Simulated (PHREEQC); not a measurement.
Model water analysis in mg/kgw, 20 °C, pH 7.2: Na 5710; K 156; Ca 196; Mg 446; Cl 8680; S(6) as SO4 1750; Alkalinity as HCO3 53.2; Br 299; Ba 2.75; B 2.66.

Cl is adjusted to close the charge balance.
Valence states are taken as typed.

Computed with PHREEQC (Pitzer model, pitzer.dat).

Precipitation was switched off in this run.

Task: Estimate the activity of water.

Result: activity of water 0.991.

Task: In which forms is C present?

Result: HCO3- 90 %, CO2 9.3 % of the C.

The solution is supersaturated, for example in Barite, so a real one may precipitate; this is no full list. Species that the database lacks are ignored.
